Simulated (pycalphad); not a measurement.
# The Si-Ti system

CALPHAD calculation (pycalphad, COST 507 light-alloy database (1999)), 1 atm. These are 1990s assessments: newer ones move some temperatures and phases. Kinetics are ignored, which matters at the lower temperatures.

Phases 1 to 3 are ordered by rising Ti content. The map covers 227 °C to 2327 °C; reactions that its mapper missed or could not classify are not listed.

```csv
reaction on cooling,T (°C),Ti in phase 1 (at.%),Ti in phase 2 (at.%),Ti in phase 3 (at.%)
liquid + SI3TI5 → SI4TI5,1919.4,50.9,55.6,60.2
liquid + SI4TI5 → SITI,1569.7,39.6,50.0,55.6
liquid → SI2TI + SITI,1474.3,33.3,36.3,50.0
liquid → SI3TI5 + bcc,(withheld),64.4,(withheld),95.1
liquid → diamond (Si) + SI2TI,(withheld),<0.01,(withheld),33.3
bcc → SITI3 + hcp,866.2,75.0,98.8,99.51
```

### Question
Some entries are withheld; supply them.

### Answer

- liquid → SI3TI5 + bcc, T (°C): 1339.8
- liquid → SI3TI5 + bcc, Ti in phase 2 (at.%): 86.9
- liquid → diamond (Si) + SI2TI, T (°C): 1331.1
- liquid → diamond (Si) + SI2TI, Ti in phase 2 (at.%): 18.5

Database names, with the compositions (at.%) that they take in these runs: SI3TI5: Ti 60-64 Si 36-40; SI4TI5: Ti 56 Si 44; SITI: Si 50 Ti 50; SI2TI: Si 67 Ti 33; SITI3: Ti 75 Si 25.
